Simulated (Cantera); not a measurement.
What does this Cantera script print?

```python
import numpy as np
import cantera as ct

gas_names = [...]  # 109 gases of nasa_gas.yaml made of C, Cl, H, Si
cond_names = """
    C(gr) C6H6(L) C7H8(L) C8H18(L),n-octa Si(cr) Si(L) SiC(b)
""".split()


# ... load() reads the species with a 1 bar reference pressure and builds the phases ...
atoms = {
    'SiH2Cl2': {'Si': 1, 'H': 2, 'CL': 2},
    'C3H8': {'C': 3, 'H': 8},
    'H2': {'H': 2},
    'HCl': {'H': 1, 'CL': 1},
}
top_T = {'C(gr)': 4500, 'SiC(b)': 3050}  # K; cautious upper limits of use, not melting points


# ... equilibrate(T, P, feed) seeds the gas with the atoms and calls Mixture.equilibrate('TP', solver="gibbs", rtol=1e-10, max_steps=50000) ...
results = []
feed = {'SiH2Cl2': 1, 'C3H8': 0.45, 'H2': 50, 'HCl': 0.18}  # mol
for P in [100, 270, 720, 1900, 5200, 14000, 37000, 100000]:
    for T in [1123, 1273, 1423, 1573, 1723, 1873, 2023, 2173, 2323, 2473]:
        mix = equilibrate(T, P, feed)
        results.append((T, P, feed, dict(zip(mix.species_names, mix.species_moles))))

for T, P, feed, n in results:
    print(f"{T:7g} {P:10.4g}  " + (" + ".join(c for c in cond_names if n.get(c, 0) > 1e-12) or "gas only"))
```

It prints:

```
   1123        100  C(gr) + SiC(b)
   1273        100  C(gr) + SiC(b)
   1423        100  C(gr) + SiC(b)
   1573        100  C(gr) + SiC(b)
   1723        100  C(gr) + SiC(b)
   1873        100  C(gr) + SiC(b)
   2023        100  C(gr) + SiC(b)
   2173        100  C(gr)
   2323        100  C(gr)
   2473        100  C(gr)
   1123        270  C(gr) + SiC(b)
   1273        270  C(gr) + SiC(b)
   1423        270  C(gr) + SiC(b)
   1573        270  C(gr) + SiC(b)
   1723        270  C(gr) + SiC(b)
   1873        270  C(gr) + SiC(b)
   2023        270  C(gr) + SiC(b)
   2173        270  C(gr) + SiC(b)
   2323        270  C(gr)
   2473        270  C(gr)
   1123        720  C(gr) + SiC(b)
   1273        720  C(gr) + SiC(b)
   1423        720  C(gr) + SiC(b)
   1573        720  C(gr) + SiC(b)
   1723        720  C(gr) + SiC(b)
   1873        720  C(gr) + SiC(b)
   2023        720  C(gr) + SiC(b)
   2173        720  C(gr) + SiC(b)
   2323        720  C(gr)
   2473        720  C(gr)
   1123       1900  C(gr) + SiC(b)
   1273       1900  C(gr) + SiC(b)
   1423       1900  C(gr) + SiC(b)
   1573       1900  C(gr) + SiC(b)
   1723       1900  C(gr) + SiC(b)
   1873       1900  C(gr) + SiC(b)
   2023       1900  C(gr) + SiC(b)
   2173       1900  C(gr) + SiC(b)
   2323       1900  C(gr) + SiC(b)
   2473       1900  C(gr)
   1123       5200  C(gr) + SiC(b)
   1273       5200  C(gr) + SiC(b)
   1423       5200  C(gr) + SiC(b)
   1573       5200  C(gr) + SiC(b)
   1723       5200  C(gr) + SiC(b)
   1873       5200  C(gr) + SiC(b)
   2023       5200  C(gr) + SiC(b)
   2173       5200  C(gr) + SiC(b)
   2323       5200  C(gr) + SiC(b)
   2473       5200  C(gr)
   1123    1.4e+04  C(gr) + SiC(b)
   1273    1.4e+04  C(gr) + SiC(b)
   1423    1.4e+04  C(gr) + SiC(b)
   1573    1.4e+04  C(gr) + SiC(b)
   1723    1.4e+04  C(gr) + SiC(b)
   1873    1.4e+04  C(gr) + SiC(b)
   2023    1.4e+04  C(gr) + SiC(b)
   2173    1.4e+04  C(gr) + SiC(b)
   2323    1.4e+04  SiC(b)
   2473    1.4e+04  SiC(b)
   1123    3.7e+04  SiC(b)
   1273    3.7e+04  C(gr) + SiC(b)
   1423    3.7e+04  C(gr) + SiC(b)
   1573    3.7e+04  C(gr) + SiC(b)
   1723    3.7e+04  C(gr) + SiC(b)
   1873    3.7e+04  C(gr) + SiC(b)
   2023    3.7e+04  C(gr) + SiC(b)
   2173    3.7e+04  C(gr) + SiC(b)
   2323    3.7e+04  SiC(b)
   2473    3.7e+04  SiC(b)
   1123      1e+05  SiC(b)
   1273      1e+05  SiC(b)
   1423      1e+05  C(gr) + SiC(b)
   1573      1e+05  C(gr) + SiC(b)
   1723      1e+05  C(gr) + SiC(b)
   1873      1e+05  C(gr) + SiC(b)
   2023      1e+05  C(gr) + SiC(b)
   2173      1e+05  C(gr) + SiC(b)
   2323      1e+05  SiC(b)
   2473      1e+05  SiC(b)
```

Equilibrium computed with Cantera from the NASA thermochemical tables; the gas is ideal and each condensed phase is pure. The tables' values for SiCl3 are old estimates.
